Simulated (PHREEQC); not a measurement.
Part of a PHREEQC output (ion-association model, wateq4f.dat) (species under 1e-09 mol/kgw left out):

```
Initial solution 1.

-----------------------------Solution composition------------------------------

	Elements           Molality       Moles

	C(4)              1.214e-05   1.214e-05  Equilibrium with CO2(g)
	Cl                3.900e-01   3.900e-01
	Cu(2)             9.000e-02   9.000e-02
	Fe(3)             7.000e-02   7.000e-02
	S(6)              8.600e-03   8.600e-03

----------------------------Description of solution----------------------------

                                       pH  =   1.801      Charge balance
                                       pe  =   4.000
                        Activity of water  =   0.992
                 Ionic strength (mol/kgw)  =   4.809e-01
                       Mass of water (kg)  =   1.000e+00
                 Total alkalinity (eq/kg)  =  -1.572e-01
                       Total CO2 (mol/kg)  =   1.214e-05
                       Temperature (°C)  =  25.00
                  Electrical balance (eq)  =  -4.933e-13
 Percent error, 100*(Cat-|An|)/(Cat+|An|)  =  -0.00
                               Iterations  =  15
                                  Total H  = 1.110388e+02
                                  Total O  = 5.554522e+01

----------------------------Distribution of species----------------------------

                                               Log       Log       Log    mole V
   Species          Molality    Activity  Molality  Activity     Gamma  cm³/mol

   H+              2.065e-02   1.581e-02    -1.685    -1.801    -0.116      0.00
   H2O             5.551e+01   9.915e-01     1.744    -0.004     0.000     18.07
C(4)          1.214e-05
   CO2             1.213e-05   1.355e-05    -4.916    -4.868     0.048     (0)
   CuHCO3+         4.746e-09   3.476e-09    -8.324    -8.459    -0.135     (0)
Cl            3.900e-01
   Cl-             3.168e-01   2.048e-01    -0.499    -0.689    -0.190     (0)
   FeCl+2          3.579e-02   7.805e-03    -1.446    -2.108    -0.661     (0)
   CuCl+           1.548e-02   1.011e-02    -1.810    -1.995    -0.185     (0)
   FeCl2+          9.748e-03   7.139e-03    -2.011    -2.146    -0.135     (0)
   CuCl2           9.952e-04   1.112e-03    -3.002    -2.954     0.048     (0)
   FeCl3           1.309e-04   1.462e-04    -3.883    -3.835     0.048     (0)
   CuCl3-          1.237e-06   8.077e-07    -5.908    -6.093    -0.185     (0)
   CuCl4-2         3.801e-09   8.289e-10    -8.420    -9.081    -0.661     (0)
Cu(2)         9.000e-02
   Cu+2            7.265e-02   1.834e-02    -1.139    -1.737    -0.598     (0)
   CuCl+           1.548e-02   1.011e-02    -1.810    -1.995    -0.185     (0)
   CuCl2           9.952e-04   1.112e-03    -3.002    -2.954     0.048     (0)
   CuSO4           8.750e-04   9.775e-04    -3.058    -3.010     0.048     (0)
   CuCl3-          1.237e-06   8.077e-07    -5.908    -6.093    -0.185     (0)
   CuOH+           1.762e-08   1.150e-08    -7.754    -7.939    -0.185     (0)
   CuHCO3+         4.746e-09   3.476e-09    -8.324    -8.459    -0.135     (0)
   CuCl4-2         3.801e-09   8.289e-10    -8.420    -9.081    -0.661     (0)
Fe(3)         7.000e-02
   FeCl+2          3.579e-02   7.805e-03    -1.446    -2.108    -0.661     (0)
   Fe+3            1.396e-02   1.262e-03    -1.855    -2.899    -1.044     (0)
   FeCl2+          9.748e-03   7.139e-03    -2.011    -2.146    -0.135     (0)
   FeSO4+          5.286e-03   3.612e-03    -2.277    -2.442    -0.165     (0)
   FeOH+2          2.344e-03   5.111e-04    -2.630    -3.291    -0.661     (0)
   Fe2(OH)2+4      1.027e-03   7.032e-06    -2.989    -5.153    -2.164     (0)
   FeHSO4+2        5.315e-04   1.529e-04    -3.274    -3.816    -0.541     (0)
   FeCl3           1.309e-04   1.462e-04    -3.883    -3.835     0.048     (0)
   Fe3(OH)4+5      3.757e-05   1.560e-08    -4.425    -7.807    -3.382     (0)
   Fe(SO4)2-       2.817e-05   2.063e-05    -4.550    -4.686    -0.135     (0)
   Fe(OH)2+        1.529e-05   1.062e-05    -4.815    -4.974    -0.159     (0)
S(6)          8.600e-03
   FeSO4+          5.286e-03   3.612e-03    -2.277    -2.442    -0.165     (0)
   SO4-2           1.251e-03   2.610e-04    -2.903    -3.583    -0.681     (0)
   CuSO4           8.750e-04   9.775e-04    -3.058    -3.010     0.048     (0)
   HSO4-           5.998e-04   4.012e-04    -3.222    -3.397    -0.175     (0)
   FeHSO4+2        5.315e-04   1.529e-04    -3.274    -3.816    -0.541     (0)
   Fe(SO4)2-       2.817e-05   2.063e-05    -4.550    -4.686    -0.135     (0)

------------------------------Saturation indices-------------------------------

  Phase               SI** log IAP   log K(298 K,   1 atm)

  Antlerite        -9.89     -1.60    8.29  Cu3(OH)4SO4
  Atacamite        -6.11      1.23    7.34  Cu2(OH)3Cl
  Azurite         -20.61    -16.86    3.75  Cu3(OH)2(CO3)2
  Brochantite     -15.09      0.25   15.34  Cu4(OH)6SO4
  Chalcanthite     -2.70     -5.34   -2.64  CuSO4:5H2O
  CO2(g)           -3.40     -4.87   -1.47  CO2
  Cu(OH)2          -6.78      1.86    8.64  Cu(OH)2
  CuCO3           -10.06    -19.69   -9.63  CuCO3
  CuOCuSO4        -14.99     -3.46   11.53  CuO:CuSO4
  CuSO4            -8.33     -5.32    3.01  CuSO4
  Fe(OH)2.7Cl.3     4.79      1.75   -3.04  Fe(OH)2.7Cl0.3
  Fe(OH)3(a)       -2.40      2.49    4.89  Fe(OH)3
  Goethite          3.50      2.50   -1.00  FeOOH
  H2(g)           -11.60    -14.75   -3.15  H2
  H2O(g)           -1.51     -0.00    1.51  H2O
  Hematite          9.01      5.00   -4.01  Fe2O3
  JarositeH        -1.49     -6.88   -5.39  (H3O)Fe3(SO4)2(OH)6
  Langite         -16.54      0.25   16.79  Cu4(OH)6SO4:H2O
  Maghemite        -1.39      5.00    6.39  Fe2O3
  Malachite       -12.65     -7.50    5.15  Cu2(OH)2CO3
  Melanothallite   -6.84     -3.11    3.73  CuCl2
  O2(g)           -59.99    -62.88   -2.89  O2
  Tenorite         -5.76      1.86    7.62  CuO

**For a gas, SI = log10(fugacity). Fugacity = pressure * phi / 1 atm.
  For ideal gases, phi = 1.
```

Question: What share of the Cl does its main species hold, and what mean charge does dissolved Cl carry?

Answer: Cl- holds 81 % of the Cl; over all its species the charge per Cl is -0.56.

No solid was allowed to form. Saturation is exceeded, for instance for Hematite (slow to form), Goethite (slow to form); the values hold only as long as no solid forms. Complexes and solids missing from the database can't appear. Rows of some solids may be left out of the saturation table. The pe isn't typed and stays at its default of 4, so the indices of metals, sulfur and redox gases mean little.
